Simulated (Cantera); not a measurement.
A perfectly stirred reactor is fed with C2H6 : O2 : N2 = 0.0074 : 0.0065 : 1 (molar parts), equivalence ratio 4.0, at 4.44 atm; it is held at 1550 K, and followed from long to short residence time.

Model: GRI-Mech 3.0 (53 species, 325 reactions), integrated in Cantera.

x: mole fraction; the columns are a selection and need not sum to one.

```tsv
τ (s)	x C2H6	x O2	x HCN	x H2	x H	x CO
0.55	9.74e-6	[?]	8.95e-7	0.00822	2.53e-6	0.00495
0.22	1.85e-5	[?]	9.60e-7	0.00802	3.41e-6	0.00490
0.088	3.33e-5	[?]	1.05e-6	0.00813	4.95e-6	0.00490
0.035	5.72e-5	[?]	1.16e-6	0.00839	7.55e-6	0.00488
0.014	9.58e-5	[?]	1.28e-6	0.00866	1.16e-5	0.00481
0.0057	0.000159	[?]	1.37e-6	0.00881	1.74e-5	0.00463
0.0023	0.000272	[?]	1.31e-6	0.00875	2.48e-5	0.00430
```

**Question.** Some entries are withheld; supply them.

**Answer.** 
- 0.55, x O2: 0.000127
- 0.22, x O2: 0.000221
- 0.088, x O2: 0.000352
- 0.035, x O2: 0.000532
- 0.014, x O2: 0.000777
- 0.0057, x O2: 0.00111
- 0.0023, x O2: 0.00161
